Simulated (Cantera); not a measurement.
Cantera with NASA thermochemical tables; ideal gases at 1 bar, condensed phases pure. Values are per mole of reaction as written; species without (g) are pure solids or liquids, kept so even where they would boil at 1 bar.

Question: Between 300 and 773 K, where is each reaction favourable under standard conditions?
- 12 H(g) + 2 N2O(g) + Zr → 4 NH3(g) + ZrO2(g)

Answer: 
- 12 H(g) + 2 N2O(g) + Zr → 4 NH3(g) + ZrO2(g): ΔG° is -3006 kJ at 300 K and -2582 kJ at 773 K; it stays negative (K > 1). ΔH° is -3318 kJ and ΔS° -952 J/K at 773 K.
